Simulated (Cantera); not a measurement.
Standard-state values (1 bar) from the NASA 1993 polynomials, evaluated with Cantera. Values are per mole of reaction as written; species without (g) are pure solids or liquids, kept so even where they would boil at 1 bar. VN, VO: taken at fixed stoichiometry.

NO(g) + VO ⇌ V + NO2(g), with ΔH° = 374.7 kJ and ΔS° = 19.2 J/K at 300 K.

Problem. How far is the shortcut ΔG° ≈ ΔH°(300 K) − T·ΔS°(300 K) from the full temperature-dependent value at 898, 973, 1048, 1123, 1198, 1273, 1348, 1423, 1498, 1573 K?

Solution. 
| T (K) | shortcut (kJ) | full (kJ) | difference (kJ) | difference in log10 K |
|---|---|---|---|---|
| 898 | 357.4 | 362.1 | -4.7 | 0.27 |
| 973 | 356.0 | 361.7 | -5.7 | 0.31 |
| 1048 | 354.6 | 361.3 | -6.8 | 0.34 |
| 1123 | 353.1 | 361.0 | -7.9 | 0.37 |
| 1198 | 351.7 | 360.8 | -9.1 | 0.40 |
| 1273 | 350.2 | 360.6 | -10.3 | 0.42 |
| 1348 | 348.8 | 360.4 | -11.6 | 0.45 |
| 1423 | 347.3 | 360.3 | -13.0 | 0.48 |
| 1498 | 345.9 | 360.3 | -14.4 | 0.50 |
| 1573 | 344.5 | 360.3 | -15.8 | 0.53 |
The shortcut ignores the heat-capacity change of the reaction.
